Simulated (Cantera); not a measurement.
An isothermal, constant-pressure homogeneous reactor starts with 1.56 % C2H6, 0.897 % O2, 97.5 % N2, at 1498 K and 9.87 atm.

Detailed kinetics in Cantera: GRI-Mech 3.0 (53 species, 325 reactions). GRI-Mech 3.0 stops at C3 and has no aromatics, soot or wall deposition, so with more carbon than oxygen in the feed, carbon stays in small species such as C2H2 where larger ones or solid carbon would form.

One state of this run: x C2H6 = 4.20e-5; x O2 = 0.000650; x O = 1.89e-8; x H2O = 0.00628; x HO2 = 5.07e-7; x CH2O = 1.19e-5; x CO2 = 0.000297. x: mole fraction; the columns are a selection and need not sum to one.

### Question
Which value of t (s) does it belong to?
A. 0.000945
B. 0.0110
C. 5.05
D. 0.0374

### Answer
A, 0.000945
